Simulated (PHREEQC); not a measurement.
Part of a PHREEQC output (ion-association model, phreeqc.dat) (species under 1e-09 mol/kgw left out):

```
Initial solution 1.

-----------------------------Solution composition------------------------------

	Elements           Molality       Moles

	F                 1.032e-01   1.032e-01
	N(-3)             3.008e-02   3.008e-02
	Si                1.500e-02   1.500e-02

----------------------------Description of solution----------------------------

                                       pH  =   2.559      Charge balance
                                       pe  =   4.000
    Specific Conductance (µS/cm,  20°C)  = 2745
                        Density (g/cm³)  =   0.99984
                               Volume (L)  =   1.00310
                        Activity of water  =   0.999
                 Ionic strength (mol/kgw)  =   4.831e-02
                       Mass of water (kg)  =   1.000e+00
                 Total alkalinity (eq/kg)  =  -7.308e-02
                       Temperature (°C)  =  20.00
                  Electrical balance (eq)  =  -8.929e-11
 Percent error, 100*(Cat-|An|)/(Cat+|An|)  =  -0.00
                               Iterations  =  12
                                  Total H  = 1.111458e+02
                                  Total O  = 5.550622e+01

----------------------------Distribution of species----------------------------

                                               Log       Log       Log    mole V
   Species          Molality    Activity  Molality  Activity     Gamma  cm³/mol

   H+              3.224e-03   2.760e-03    -2.492    -2.559    -0.067      0.00
   H2O             5.551e+01   9.990e-01     1.744    -0.000     0.000     18.05
F             1.032e-01
   SiF6-2          1.500e-02   7.066e-03    -1.824    -2.151    -0.327     42.91
   HF              9.745e-03   9.854e-03    -2.011    -2.006     0.005     12.26
   F-              3.193e-03   2.602e-03    -2.496    -2.585    -0.089     -1.22
   HF2-            1.144e-04   9.436e-05    -3.941    -4.025    -0.084     21.98
N(-3)         3.008e-02
   NH4+            3.008e-02   2.422e-02    -1.522    -1.616    -0.094     17.94
   NH3             3.452e-09   3.490e-09    -8.462    -8.457     0.005     24.19
Si            1.500e-02
   SiF6-2          1.500e-02   7.066e-03    -1.824    -2.151    -0.327     42.91
   H4SiO4          1.597e-07   1.615e-07    -6.797    -6.792     0.005     52.53

------------------------------Saturation indices-------------------------------

  Phase               SI** log IAP   log K(293 K,   1 atm)

  Chalcedony       -3.18     -6.79   -3.61  SiO2
  H2(g)           -13.16    -16.25   -3.09  H2
  H2O(g)           -1.63     -0.00    1.63  H2O
  NH3(g)          -10.36     -8.46    1.90  NH3
  O2(g)           -58.68    -61.53   -2.85  O2
  Quartz           -2.74     -6.79   -4.06  SiO2
  SiO2(a)          -4.04     -6.79   -2.75  SiO2

**For a gas, SI = log10(fugacity). Fugacity = pressure * phi / 1 atm.
  For ideal gases, phi = 1.
```

Task: What share of the F does its main species hold, and what mean charge does dissolved F carry?

Result: SiF6-2 holds 87 % of the F; over all its species the charge per F is -0.32.

No solid was allowed to form. Complexes and solids missing from the database can't appear. SiF6-2 is the database's only silicon fluoride. Rows of some solids may be left out of the saturation table. The pe isn't typed and stays at its default of 4, so the indices of metals, sulfur and redox gases mean little. The printed conductance leaves out ions that have no diffusion coefficient in the database.
